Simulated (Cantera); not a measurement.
What does this Cantera script print?

```python
import numpy as np
import cantera as ct

gas_names = """
    C CCL CCL2 CCL3 CCL4 CH CHCL CHCL3 CH2 CH2CL2 CH3 CH3CL CH4 C2 C2CL2 C2CL4 C2CL6 C2H C2HCL
    C2H2,acetylene C2H2,vinylidene C2H3,vinyl C2H4 C2H5 C2H6 C3 C3H3,propargyl C3H4,allene C3H4,propyne
    C3H4,cyclo- C3H5,allyl C3H6,propylene C3H6,cyclo- C3H7,n-propyl C3H7,i-propyl C3H8 C4 C4H2
    C4H4,1,3-cyclo- C4H6,butadiene C4H6,2-butyne C4H6,cyclo- C4H8,1-butene C4H8,cis2-buten
    C4H8,tr2-butene C4H8,isobutene C4H8,cyclo- C4H9,n-butyl C4H9,i-butyl C4H9,s-butyl C4H9,t-butyl
    C4H10,isobutane C4H10,n-butane C5 C5H6,1,3cyclo- C5H8,cyclo- C5H10,1-pentene C5H10,cyclo-
    C5H11,pentyl C5H11,t-pentyl C5H12,n-pentane C5H12,i-pentane CH3C(CH3)2CH3 C6H2 C6H5,phenyl C6H6
    C6H10,cyclo- C6H12,1-hexene C6H12,cyclo- C6H13,n-hexyl C7H7,benzyl C7H8 C7H14,1-heptene
    C7H15,n-heptyl C7H16,n-heptane C8H8,styrene C8H10,ethylbenz C8H16,1-octene C8H17,n-octyl
    C8H18,isooctane C8H18,n-octane C9H19,n-nonyl C10H8,naphthale C10H21,n-decyl C12H9,o-bipheny
    C12H10,bipheny CL CL2 H HCL H2
""".split()
cond_names = """
    C(gr) C6H6(L) C7H8(L) C8H18(L),n-octa
""".split()


def load(file, names, dense=False):
    # The tables refer to 1 bar. Condensed volumes are neglected.
    table = {s.name: s for s in ct.Species.list_from_file(file)}
    out = []
    for n in names:
        d = dict(table[n].input_data)
        d["thermo"] = dict(d["thermo"], **{"reference-pressure": 1e5})
        if dense:
            d["equation-of-state"] = {"model": "constant-volume", "density": "1e6 g/cm^3"}
        out.append(ct.Species.from_dict(d))
    return out


gas = ct.Solution(thermo="ideal-gas", species=load("nasa_gas.yaml", gas_names))
cond = {s.name: ct.Solution(thermo="fixed-stoichiometry", species=[s], name=s.name)
        for s in load("nasa_condensed.yaml", cond_names, dense=True)}
atoms = {
    'CCl4': {'C': 1, 'CL': 4},
    'H2': {'H': 2},
}
top_T = {'C(gr)': 4500}  # K; cautious upper limits of use, not melting points


def equilibrate(T, P, feed):
    n = {}
    for name, mol in feed.items():
        for a, k in atoms[name].items():
            n[a] = n.get(a, 0.0) + k * mol
    gas.TPX = T, P, n
    mass = sum(n.values()) * gas.mean_molecular_weight
    gas.equilibrate("TP")
    valid = [c for c in cond.values() if c.min_temp <= T <= top_T.get(c.name, c.max_temp)]
    mix = ct.Mixture([(gas, mass / gas.mean_molecular_weight)] + [(c, 0.0) for c in valid])
    mix.T, mix.P = T, P
    mix.equilibrate("TP", solver="vcs", rtol=1e-11, max_steps=5000)
    return mix


results = []
feed = {'CCl4': 1, 'H2': 0.063}  # mol
P = 1333.22  # Pa
for T in [675, 825, 975, 1125, 1275, 1425, 1575]:
    mix = equilibrate(T, P, feed)
    results.append((T, P, feed, dict(zip(mix.species_names, mix.species_moles))))

top = {s: max(r[3][s] / sum(r[3][g] for g in gas_names) for r in results) for s in gas_names}
cols = sorted((s for s in top if top[s] > 1e-06), key=lambda s: -top[s])[:6]
seen = [c for c in cond_names if any(r[3].get(c, 0) > 1e-12 for r in results)]
print("log10 of partial pressures in bar; condensed amounts in mol")
print(f"{'T/K':>10s}" + "".join(f"{s[:9]:>10s}" for s in cols + seen))
for T, P, feed, n in results:
    ng = sum(n[g] for g in gas_names)
    print(f"{T:10.4g}" + "".join(f"{np.log10(max(n[s] / ng * P / 1e5, 1e-99)):10.3f}" for s in cols)
          + "".join(f"{n.get(c, 0):10.4g}" for c in seen))
```

It prints:

```
log10 of partial pressures in bar; condensed amounts in mol
       T/K       CL2        CL       HCL      CCL4     C2CL2     C(gr)
       675    -1.910    -7.475    -3.083    -3.697   -16.024    0.9694
       825    -1.903    -5.736    -3.089    -4.972   -13.018    0.9983
       975    -1.904    -4.529    -3.090    -5.852   -10.940    0.9998
      1125    -1.910    -3.643    -3.093    -6.501    -9.422         1
      1275    -1.940    -2.975    -3.107    -7.040    -8.286         1
      1425    -2.031    -2.480    -3.147    -7.596    -7.457         1
      1575    -2.249    -2.149    -3.224    -8.330    -6.931    0.9999
```

Method: chemical equilibrium by Gibbs-energy minimisation in Cantera with the NASA 1993 tables (ideal gas, pure condensed phases). Gases not in the tables: chlorinated aromatics.
